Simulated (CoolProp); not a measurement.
The fluid at 340.65 K and 0.354 MPa flows at 0.13 m/s in a round tube of 10 mm bore and 1.5 µm roughness, fully developed (64/Re and Nu = 3.66 if laminar; Colebrook and Gnielinski if turbulent). The same conditions are run with several fluids, on thermodynamics alone (safety and materials aside).

The numbers come from the reference Helmholtz-energy equation of state of each fluid (methane: Setzmann 1991; R13: Platzer 1990; R1234ze(E): Thol 2016; R143a: Lemmon and Jacobsen 2000) in CoolProp. The equations of Platzer and Polt are older, rougher fits.

```csv
fluid,Reynolds number,Darcy friction factor,pressure drop (Pa/m),heat-transfer coefficient (W/(m² K)),mass flow (kg/h)
methane,209,0.307,?,?,?
R13,?,0.0600,?,5.59,0.490
R1234ze(E),1380,?,0.588,6.32,0.553
R143a,1110,0.0575,0.530,7.01,0.401
```

**Question.** Fill in the missing entries.

**Answer.** 
- methane, pressure drop (Pa/m): 0.522
- methane, heat-transfer coefficient (W/(m² K)): 14.8
- methane, mass flow (kg/h): 0.0740
- R13, Reynolds number: 1070
- R13, pressure drop (Pa/m): 0.676
- R1234ze(E), Darcy friction factor: 0.0462

Transport values come from each fluid's own correlations; those of R13, R1234ze(E), R143a are estimates that may be off by 10 % or more.
